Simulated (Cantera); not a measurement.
What does this Cantera script print?

```python
import numpy as np
import cantera as ct

gas_names = """
    C CCL CCLF3 CCL2 CCL2F2 CCL3 CCL3F CCL4 CF CF2 CF3 CF4 CH CHCL CHCLF2 CHCL2F CHCL3 CHF3 CH2 CH2CLF
    CH2CL2 CH2F2 CH3 CH3CL CH3F CH4 C2 C2CL2 C2CL4 C2CL6 C2F2 C2F4 C2H C2HCL C2HF C2H2,acetylene
    C2H2,vinylidene C2H3,vinyl C2H4 C2H5 C2H6 C3 C3H3,propargyl C3H4,allene C3H4,propyne C3H4,cyclo-
    C3H5,allyl C3H6,propylene C3H6,cyclo- C3H7,n-propyl C3H7,i-propyl C3H8 C4 C4H2 C4H4,1,3-cyclo-
    C4H6,butadiene C4H6,2-butyne C4H6,cyclo- C4H8,1-butene C4H8,cis2-buten C4H8,tr2-butene
    C4H8,isobutene C4H8,cyclo- C4H9,n-butyl C4H9,i-butyl C4H9,s-butyl C4H9,t-butyl C4H10,isobutane
    C4H10,n-butane C5 C5H6,1,3cyclo- C5H8,cyclo- C5H10,1-pentene C5H10,cyclo- C5H11,pentyl
    C5H11,t-pentyl C5H12,n-pentane C5H12,i-pentane CH3C(CH3)2CH3 C6H2 C6H5,phenyl C6H6 C6H10,cyclo-
    C6H12,1-hexene C6H12,cyclo- C6H13,n-hexyl C7H7,benzyl C7H8 C7H14,1-heptene C7H15,n-heptyl
    C7H16,n-heptane C8H8,styrene C8H10,ethylbenz C8H16,1-octene C8H17,n-octyl C8H18,isooctane
    C8H18,n-octane C9H19,n-nonyl C10H8,naphthale C10H21,n-decyl C12H9,o-bipheny C12H10,bipheny CL CLF
    CLF3 CL2 F F2 H HCL HF H2 H2F2 H3F3 H4F4 H5F5 H6F6 H7F7
""".split()
cond_names = """
    C(gr) C6H6(L) C7H8(L) C8H18(L),n-octa
""".split()


def load(file, names, dense=False):
    # The tables refer to 1 bar. Condensed volumes are neglected.
    table = {s.name: s for s in ct.Species.list_from_file(file)}
    out = []
    for n in names:
        d = dict(table[n].input_data)
        d["thermo"] = dict(d["thermo"], **{"reference-pressure": 1e5})
        if dense:
            d["equation-of-state"] = {"model": "constant-volume", "density": "1e6 g/cm^3"}
        out.append(ct.Species.from_dict(d))
    return out


gas = ct.Solution(thermo="ideal-gas", species=load("nasa_gas.yaml", gas_names))
cond = {s.name: ct.Solution(thermo="fixed-stoichiometry", species=[s], name=s.name)
        for s in load("nasa_condensed.yaml", cond_names, dense=True)}
atoms = {
    'CH2F2': {'C': 1, 'H': 2, 'F': 2},
    'HCl': {'H': 1, 'CL': 1},
}
top_T = {'C(gr)': 4500}  # K; cautious upper limits of use, not melting points


def equilibrate(T, P, feed):
    n = {}
    for name, mol in feed.items():
        for a, k in atoms[name].items():
            n[a] = n.get(a, 0.0) + k * mol
    gas.TPX = T, P, n
    mass = sum(n.values()) * gas.mean_molecular_weight
    gas.equilibrate("TP")
    valid = [c for c in cond.values() if c.min_temp <= T <= top_T.get(c.name, c.max_temp)]
    mix = ct.Mixture([(gas, mass / gas.mean_molecular_weight)] + [(c, 0.0) for c in valid])
    mix.T, mix.P = T, P
    mix.equilibrate("TP", solver="vcs", rtol=1e-11, max_steps=5000)
    return mix


results = []
feed = {'CH2F2': 1, 'HCl': 0.045}  # mol
P = 2600  # Pa
for T in [825, 925, 1025, 1125, 1225, 1325, 1425, 1525, 1625, 1725, 1825, 1925, 2025]:
    mix = equilibrate(T, P, feed)
    results.append((T, P, feed, dict(zip(mix.species_names, mix.species_moles))))

top = {s: max(r[3][s] / sum(r[3][g] for g in gas_names) for r in results) for s in gas_names}
cols = sorted((s for s in top if top[s] > 0.0001), key=lambda s: -top[s])[:6]
seen = [c for c in cond_names if any(r[3].get(c, 0) > 1e-12 for r in results)]
print("log10 of partial pressures in bar; condensed amounts in mol")
print(f"{'T/K':>10s}" + "".join(f"{s[:9]:>10s}" for s in cols + seen))
for T, P, feed, n in results:
    ng = sum(n[g] for g in gas_names)
    print(f"{T:10.4g}" + "".join(f"{np.log10(max(n[s] / ng * P / 1e5, 1e-99)):10.3f}" for s in cols)
          + "".join(f"{n.get(c, 0):10.4g}" for c in seen))
```

Output:

```
log10 of partial pressures in bar; condensed amounts in mol
       T/K        HF       HCL        CL        H2         H         F     C(gr)
       825    -1.595    -3.243   -10.127    -8.415   -15.308   -16.888         1
       925    -1.595    -3.243    -8.827    -8.032   -13.600   -14.642         1
      1025    -1.595    -3.243    -7.804    -7.670   -12.196   -12.857         1
      1125    -1.595    -3.243    -7.030    -7.234   -10.969   -11.457         1
      1225    -1.595    -3.243    -6.448    -6.732    -9.872   -10.351         1
      1325    -1.595    -3.243    -5.972    -6.268    -8.921    -9.428         1
      1425    -1.595    -3.245    -5.565    -5.865    -8.098    -8.637         1
      1525    -1.595    -3.247    -5.212    -5.514    -7.383    -7.948         1
      1625    -1.595    -3.252    -4.903    -5.208    -6.756    -7.342         1
      1725    -1.595    -3.261    -4.632    -4.941    -6.202    -6.804         1
      1825    -1.595    -3.275    -4.394    -4.710    -5.711    -6.320         1
      1925    -1.595    -3.296    -4.184    -4.511    -5.275    -5.883         1
      2025    -1.596    -3.327    -4.000    -4.344    -4.888    -5.482         1
```

These are equilibrium values from Cantera (NASA tables, ideal gas, pure condensed phases), not measurements of a reactor.
